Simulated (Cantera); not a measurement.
A perfectly stirred reactor is fed with 2.74 % C2H6, 20.4 % O2, 76.8 % N2, equivalence ratio 0.47, at 9.87 atm; it is adiabatic with a 500 K inlet, and is followed from long to short residence time, starting on the burning branch (τ in s: 0.049, 0.026, 0.014, 0.0072, 0.0038, 0.002, 0.0011, 0.00056, 0.0003, 0.00016, 8.3e-05, 4.4e-05).

Computed with Cantera and GRI-Mech 3.0 (53 species, 325 reactions).

Task: Predict: blow-out, bracketed by the residence times tried; x(C2H6) at τ = 49.0 ms; x(O2) at τ = 49.0 ms; x(OH) at τ = 49.0 ms; x(H2) at τ = 49.0 ms; x(C2H6) at τ = 1.10 ms; x(O2) at τ = 1.10 ms; x(OH) at τ = 1.10 ms; x(HCN) at τ = 1.10 ms; x(H2) at τ = 1.10 ms.

Result: 
| Item | Result |
|---|---|
| blow-out, bracketed by the residence times tried | burning at 1.10 ms, out at 0.560 ms |
| x(C2H6) at τ = 49.0 ms | 2.23e-6 |
| x(O2) at τ = 49.0 ms | 0.107 |
| x(OH) at τ = 49.0 ms | 0.000178 |
| x(H2) at τ = 49.0 ms | 6.48e-6 |
| x(C2H6) at τ = 1.10 ms | 4.99e-5 |
| x(O2) at τ = 1.10 ms | 0.110 |
| x(OH) at τ = 1.10 ms | 0.000314 |
| x(HCN) at τ = 1.10 ms | 3.36e-9 |
| x(H2) at τ = 1.10 ms | 0.000119 |
